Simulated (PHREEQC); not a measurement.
PHREEQC input (ion-association model, wateq4f.dat):

```
SOLUTION 1
  temp 25
  units mmol/kgw
  pH 7 charge
  N(-3) 9.7
  Al 39
  Na 39.24
  C(4) 0.12
END
```

Output:

```
Initial solution 1.

-----------------------------Solution composition------------------------------

	Elements           Molality       Moles

	Al                3.900e-02   3.900e-02
	C(4)              1.200e-04   1.200e-04
	N(-3)             9.700e-03   9.700e-03
	Na                3.924e-02   3.924e-02

----------------------------Description of solution----------------------------

                                       pH  =  10.613      Charge balance
                                       pe  =   4.000
                        Activity of water  =   0.998
                 Ionic strength (mol/kgw)  =   3.976e-02
                       Mass of water (kg)  =   1.000e+00
                 Total alkalinity (eq/kg)  =   1.659e-01
                       Total CO2 (mol/kg)  =   1.200e-04
                       Temperature (°C)  =  25.00
                  Electrical balance (eq)  =  -1.708e-15
 Percent error, 100*(Cat-|An|)/(Cat+|An|)  =  -0.00
                               Iterations  =  10
                                  Total H  = 1.111985e+02
                                  Total O  = 5.566307e+01

----------------------------Distribution of species----------------------------

                                               Log       Log       Log    mole V
   Species          Molality    Activity  Molality  Activity     Gamma  cm³/mol

   OH-             4.960e-04   4.100e-04    -3.304    -3.387    -0.083     (0)
   H+              2.825e-11   2.438e-11   -10.549   -10.613    -0.064      0.00
   H2O             5.551e+01   9.985e-01     1.744    -0.001     0.000     18.07
Al            3.900e-02
   Al(OH)4-        3.900e-02   3.255e-02    -1.409    -1.487    -0.079     (0)
   Al(OH)3         4.178e-07   4.216e-07    -6.379    -6.375     0.004     (0)
   Al(OH)2+        8.306e-11   6.987e-11   -10.081   -10.156    -0.075     (0)
   AlOH+2          4.348e-16   2.177e-16   -15.362   -15.662    -0.300     (0)
   Al+3            2.015e-21   5.350e-22   -20.696   -21.272    -0.576     (0)
C(4)          1.200e-04
   CO3-2           7.153e-05   3.581e-05    -4.146    -4.446    -0.300     (0)
   NaCO3-          2.600e-05   2.187e-05    -4.585    -4.660    -0.075     (0)
   HCO3-           2.213e-05   1.862e-05    -4.655    -4.730    -0.075     (0)
   NaHCO3          3.402e-07   3.433e-07    -6.468    -6.464     0.004     (0)
   CO2             1.013e-09   1.022e-09    -8.995    -8.991     0.004     (0)
H(0)          8.339e-33
   H2              4.169e-33   4.208e-33   -32.380   -32.376     0.004     (0)
N(-3)         9.700e-03
   NH3             9.227e-03   9.227e-03    -2.035    -2.035     0.000     (0)
   NH4+            4.732e-04   3.947e-04    -3.325    -3.404    -0.079     (0)
Na            3.924e-02
   Na+             3.921e-02   3.280e-02    -1.407    -1.484    -0.078     (0)
   NaCO3-          2.600e-05   2.187e-05    -4.585    -4.660    -0.075     (0)
   NaHCO3          3.402e-07   3.433e-07    -6.468    -6.464     0.004     (0)
O(0)          4.652e-28
   O2              2.326e-28   2.347e-28   -27.633   -27.629     0.004     (0)

------------------------------Saturation indices-------------------------------

  Phase               SI** log IAP   log K(298 K,   1 atm)

  Al(OH)3(a)       -0.23     10.57   10.80  Al(OH)3
  Boehmite          1.98     10.57    8.58  AlOOH
  CO2(g)           -7.52     -8.99   -1.47  CO2
  Diaspore          3.69     10.57    6.88  AlOOH
  Gibbsite          2.46     10.57    8.11  Al(OH)3
  H2(g)           -29.23    -32.38   -3.15  H2
  H2O(g)           -1.51     -0.00    1.51  H2O
  Nahcolite        -5.67     -6.21   -0.55  NaHCO3
  Natron           -6.11     -7.42   -1.31  Na2CO3:10H2O
  NH3(g)           -3.80     -2.03    1.77  NH3
  O2(g)           -24.74    -27.63   -2.89  O2
  Thermonatrite    -7.54     -7.41    0.12  Na2CO3:H2O
  Trona           -12.83    -13.63   -0.80  NaHCO3:Na2CO3:2H2O

**For a gas, SI = log10(fugacity). Fugacity = pressure * phi / 1 atm.
  For ideal gases, phi = 1.
```

Precipitation was switched off in this run. The solution is supersaturated, for example in Boehmite (slow to form), Gibbsite (slow to form), so a real one may precipitate; this is no full list. Rows of some solids may be left out of the saturation table. The pe isn't typed and stays at its default of 4, so the indices of metals, sulfur and redox gases mean little.
